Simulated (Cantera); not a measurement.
A perfectly stirred reactor is fed with 12.9 % CH₃OH, 16.1 % O₂, 60.4 % N₂, 7.84 % H₂O, 2.83 % CO₂, at 760 Torr; it is adiabatic with a 400 K inlet, and is followed from long to short residence time, starting on the burning branch (τ in s: 0.13, 0.045, 0.015, 0.0052, 0.0018, 0.0006, 0.0002, 6.9e-05, 2.3e-05, 7.9e-06).

Cantera simulation using GRI-Mech 3.0 (53 species, 325 reactions); the numbers are that mechanism's predictions, not measurements. GRI-Mech 3.0 was tuned for natural gas; its chemistry of methanol as a main component is partial and can be far from experiment.

x: mole fraction; the columns are a selection and need not sum to one.

```tsv
τ (s)	T (K)	x CH₃OH	x O₂	x H₂O	x CH₂CO	x H₂O₂
0.13	2021	1.37e-6	0.000427	0.282	1.29e-9	3.42e-8
0.045	2006	?	?	0.281	?	?
0.015	1980	5.41e-6	0.00183	0.278	3.43e-9	1.14e-7
0.0052	1943	1.10e-5	0.00333	0.274	7.18e-9	1.87e-7
0.0018	1893	?	?	0.270	?	?
0.00060	1832	5.80e-5	0.00843	0.265	6.01e-8	4.51e-7
0.00020	1761	0.000174	0.0133	0.260	3.17e-7	6.63e-7
6.9e-5	400	0.129	0.161	0.0784	<1e-12	<1e-12
2.3e-5	400	0.129	0.161	0.0784	<1e-12	<1e-12
7.9e-6	400	0.129	0.161	0.0784	<1e-12	<1e-12
```

### Question
Some entries are withheld; supply them.

### Answer

- 0.045, x CH₃OH: 2.68e-6
- 0.045, x O₂: 0.000900
- 0.045, x CH₂CO: 1.92e-9
- 0.045, x H₂O₂: 6.39e-8
- 0.0018, x CH₃OH: 2.36e-5
- 0.0018, x O₂: 0.00547
- 0.0018, x CH₂CO: 1.80e-8
- 0.0018, x H₂O₂: 2.95e-7
